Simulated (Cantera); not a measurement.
**Reactions in the system N-O-V**

Standard-state values (1 bar) from the NASA 1993 polynomials, evaluated with Cantera. Values are per mole of reaction as written; species without (g) are pure solids or liquids, kept so even where they would boil at 1 bar. VO: taken at fixed stoichiometry.

V2O5 + N2O(g) ⇌ 2 NO(g) + V2O4

```
T (K)  ΔH° (kJ)  ΔS° (J/K)  ΔG° (kJ)  log10 K  condensed phases
-----  --------  ---------  --------  -------  ----------------
1675      157.9      122.2     -46.9     1.46  V2O5(l), V2O4(s)
1825      269.9      183.9     -65.7     1.88  V2O5(l), V2O4(l)
1975      275.1      186.6     -93.5     2.47  V2O5(l), V2O4(l)
2125      280.3      189.2    -121.7     2.99  V2O5(l), V2O4(l)
2275      285.5      191.5    -150.2     3.45  V2O5(l), V2O4(l)
```

N2O(g) + V ⇌ VO + 2 N(g)

```csv
T (K),ΔH° (kJ),ΔS° (J/K),ΔG° (kJ),log10 K,condensed phases
1675,456.5,129.3,239.9,-7.48,"V(s), VO(s)"
1825,458.9,130.7,220.4,-6.31,"V(s), VO(s)"
1975,461.2,131.9,200.7,-5.31,"V(s), VO(s)"
2125,517.0,159.0,179.2,-4.40,"V(s), VO(l)"
2275,493.7,148.4,156.2,-3.59,"V(l), VO(l)"
```

N(g) + 2 V2O5 ⇌ 4 VO2(g) + NO2(g)

```json
[
 {"T (K)": "1675", "ΔH° (kJ)": "1449.9", "ΔS° (J/K)": "568.4", "ΔG° (kJ)": "497.8", "log10 K": "-15.52"},
 {"T (K)": "1825", "ΔH° (kJ)": "1432.6", "ΔS° (J/K)": "558.5", "ΔG° (kJ)": "413.3", "log10 K": "-11.83"},
 {"T (K)": "1975", "ΔH° (kJ)": "1415.4", "ΔS° (J/K)": "549.5", "ΔG° (kJ)": "330.2", "log10 K": "-8.73"},
 {"T (K)": "2125", "ΔH° (kJ)": "1398.4", "ΔS° (J/K)": "541.2", "ΔG° (kJ)": "248.4", "log10 K": "-6.11"},
 {"T (K)": "2275", "ΔH° (kJ)": "1381.5", "ΔS° (J/K)": "533.5", "ΔG° (kJ)": "167.8", "log10 K": "-3.85"}
]
```
